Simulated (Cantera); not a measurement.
# Premixed flame

A freely propagating, adiabatic, planar premixed flame of 9.96 % CH₃OH, 18.9 % O₂, 71.1 % N₂, unburnt at 373 K and 5.23 atm; multicomponent transport, grid criteria slope 0.08 and curve 0.16, no radiation.

Cantera simulation using GRI-Mech 3.0 (53 species, 325 reactions); the numbers are that mechanism's predictions, not measurements. GRI-Mech 3.0 was tuned for natural gas; its chemistry of methanol as a main component is partial and can be far from experiment. Burning velocities carry a grid error of a few per cent, more on coarse grids.

```csv
z (mm),T (K),u (m/s),x CH₃OH,x O₂,x CO,x CH₂CO,x H₂O₂,x C₂H₆
-0.416,374,0.221,0.0995,0.189,1.30e-5,<1e-8,4.86e-7,<1e-8
-0.278,378,0.223,0.0993,0.188,1.00e-4,<1e-8,3.76e-6,<1e-8
-0.208,395,0.234,0.0987,0.187,0.000479,<1e-8,1.80e-5,<1e-8
-0.139,500,0.299,0.0940,0.178,0.00292,1.34e-8,0.000108,<1e-8
-0.0694,912,0.558,0.0664,0.142,0.0142,1.20e-7,0.000482,<1e-8
-0.0347,1273,0.794,0.0347,0.108,0.0259,2.75e-7,0.000656,1.32e-8
0,1667,1.05,0.00246,0.0703,0.0361,4.18e-7,4.21e-5,1.54e-8
0.0347,1840,1.16,1.32e-6,0.0516,0.0220,2.30e-8,1.36e-6,<1e-8
0.0694,1926,1.20,<1e-8,0.0450,0.0124,<1e-8,9.86e-7,<1e-8
0.139,2003,1.25,<1e-8,0.0406,0.00543,<1e-8,6.07e-7,<1e-8
0.278,2049,1.27,<1e-8,0.0386,0.00205,<1e-8,3.43e-7,<1e-8
0.555,2068,1.28,<1e-8,0.0379,0.000772,<1e-8,2.22e-7,<1e-8
1.11,2071,1.28,<1e-8,0.0378,0.000514,<1e-8,1.99e-7,<1e-8
```
x: mole fraction of selected species; z is measured from the peak of heat release.

The laminar burning velocity comes out as 22.0 cm/s and the thermal thickness is 0.139 mm. The peak x(CO) is 0.0362 and the peak x(CH₂CO) is 4.48e-7. The peak x(H₂O₂) is 0.000666 and the peak x(C₂H₆) comes out as 2.03e-8.
